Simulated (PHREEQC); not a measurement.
0.45 g of hydrous ferric oxide (600 m²/g; 0.2 weak and 0.005 strong sites per Fe, Dzombak-Morel constants, diffuse double layer) in 1 kg of water with 0.1 mol/kgw of an inert sodium salt and 3.9e-05 mol Ag2SO4, 0.0029 mol MnCl2 and 0.00042 mol CdCl2, at 25 °C; the pH is set by adding NaOH or the inert anion's acid. The system is closed to oxygen. No CO2 enters from the air. Nothing may precipitate in this run.

Base run: PHREEQC, ion-association model, wateq4f.dat. Each further column changes one thing. The table gives S sorbed (%).

```json
[
 {"pH": "4", "base": "98.2", "no electrostatic term (-no_edl)": "0.1", "background salt from 0.1 to 0.01 mol/kgw": "99.9", "oxide from 0.45 to 2.2 g/kgw": "99.7"},
 {"pH": "4.75", "base": "95.8", "no electrostatic term (-no_edl)": "0.1", "background salt from 0.1 to 0.01 mol/kgw": "99.6", "oxide from 0.45 to 2.2 g/kgw": "99.3"},
 {"pH": "5.12", "base": "92.2", "no electrostatic term (-no_edl)": "0.1", "background salt from 0.1 to 0.01 mol/kgw": "[?]", "oxide from 0.45 to 2.2 g/kgw": "[?]"},
 {"pH": "5.88", "base": "68.6", "no electrostatic term (-no_edl)": "0.1", "background salt from 0.1 to 0.01 mol/kgw": "[?]", "oxide from 0.45 to 2.2 g/kgw": "92.9"},
 {"pH": "6.25", "base": "47.3", "no electrostatic term (-no_edl)": "0.1", "background salt from 0.1 to 0.01 mol/kgw": "77.3", "oxide from 0.45 to 2.2 g/kgw": "83.4"},
 {"pH": "7", "base": "19.3", "no electrostatic term (-no_edl)": "0.1", "background salt from 0.1 to 0.01 mol/kgw": "44.5", "oxide from 0.45 to 2.2 g/kgw": "51.2"},
 {"pH": "7.75", "base": "10.0", "no electrostatic term (-no_edl)": "0.0", "background salt from 0.1 to 0.01 mol/kgw": "24.0", "oxide from 0.45 to 2.2 g/kgw": "26.5"},
 {"pH": "8.12", "base": "5.7", "no electrostatic term (-no_edl)": "0.0", "background salt from 0.1 to 0.01 mol/kgw": "13.9", "oxide from 0.45 to 2.2 g/kgw": "15.2"},
 {"pH": "8.88", "base": "1.2", "no electrostatic term (-no_edl)": "0.0", "background salt from 0.1 to 0.01 mol/kgw": "3.1", "oxide from 0.45 to 2.2 g/kgw": "3.2"},
 {"pH": "9.25", "base": "0.5", "no electrostatic term (-no_edl)": "0.0", "background salt from 0.1 to 0.01 mol/kgw": "1.4", "oxide from 0.45 to 2.2 g/kgw": "1.4"},
 {"pH": "10", "base": "0.1", "no electrostatic term (-no_edl)": "0.0", "background salt from 0.1 to 0.01 mol/kgw": "0.2", "oxide from 0.45 to 2.2 g/kgw": "0.2"}
]
```

Problem. Fill in the missing entries.

Solution. 
- 5.12, background salt from 0.1 to 0.01 mol/kgw: 98.9
- 5.12, oxide from 0.45 to 2.2 g/kgw: 98.7
- 5.88, background salt from 0.1 to 0.01 mol/kgw: 91.1

In at least one series the solution becomes supersaturated in solids that the run did not let form, among them Pyrochroite, Cd(OH)2, Cerargyrite.
